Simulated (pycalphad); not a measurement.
All values are pycalphad results on the COST 507 light-alloy database (1999) (1 atm), not direct measurements. The data set is of 1999 and partly superseded. Phase fractions are per mole of atoms.

Give the equilibrium state of V-7.2Si (at.%) at 1577 °C.

bcc, fraction 0.929, with 6.2 Si at.%; SIV3, fraction 0.071, with 19.6 Si at.%.

Database names, with the compositions (at.%) that they take in these runs: SIV3: V 75-80 Si 20-25.
